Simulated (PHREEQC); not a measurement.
Brine

Consider water at 20 °C with 2 mol/kgw NaCl, 0.34 mol/kgw SrCl2 and 1.3 mol/kgw MgCl2. Closed to the air; pH follows from the charge balance.

Computed with PHREEQC (Pitzer model, pitzer.dat).

**Question.** Give the saturation index SI = log(IAP/K) of Halite (NaCl), Bischofite (MgCl2:6H2O), MgCl2_4H2O (MgCl2:4H2O), before anything precipitates. Which could form?

**Answer.** Halite -0.44; Bischofite -3.31; MgCl2_4H2O -5.52. All of them are undersaturated.
